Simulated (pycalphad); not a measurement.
An equivalent pycalphad script:

```python
from pycalphad import Database, equilibrium, calculate, variables as v
import numpy as np
db = Database('COST507.tdb')
comps = ['N', 'B', 'VA']
phases = ['BETA_RHOMBO_B', 'BN_HP4', 'GAS', 'LIQUID']
eq = equilibrium(db, comps, phases, {v.X('B'): 0.413, v.T: np.arange(3700, 499, -100), v.P: 101325, v.N: 1}, output=['HM', 'SM'])
```

CALPHAD calculation (pycalphad, COST 507 light-alloy database (1999)), 1 atm. The database dates from 1999; later assessments differ in places, in temperatures and in the compounds included. Amounts are mole fractions of atoms. Diffusion is slow at the low end, where real alloys seldom reach equilibrium.

Results at three of the temperatures:

```
T = 1600.00 K, P = 101325 Pa, N = 1 mol of atoms
G = -160372 J/mol, H = -78659 J/mol, S = 51.07 J/(mol K)  (SER reference)
chemical potentials (J/mol): N -174267, B -140624
phase             fraction       x(N)       x(B)
BN_HP4              0.8260     0.5000     0.5000
GAS                 0.1740     1.0000    1.5e-14
```

```
T = 800.00 K, P = 101325 Pa, N = 1 mol of atoms
G = -124683 J/mol, H = -95166 J/mol, S = 36.90 J/(mol K)  (SER reference)
chemical potentials (J/mol): N -80838, B -187000
phase             fraction       x(N)       x(B)
BN_HP4              0.8260     0.5000     0.5000
GAS                 0.1740     1.0000    1.5e-14
```

```
T = 600.00 K, P = 101325 Pa, N = 1 mol of atoms
G = -117804 J/mol, H = -98781 J/mol, S = 31.71 J/(mol K)  (SER reference)
chemical potentials (J/mol): N -59172, B -201140
phase             fraction       x(N)       x(B)
BN_HP4              0.8260     0.5000     0.5000
GAS                 0.1740     1.0000    1.5e-14
```

Changes of the phase set, refined by bisection:

| T (°C) | phases above | phases below |
|---|---|---|
| 2396.6 | gas + liquid | BN_HP4 + gas |

Database names, with the compositions (at.%) that they take in these runs: BN_HP4: N 50 B 50.
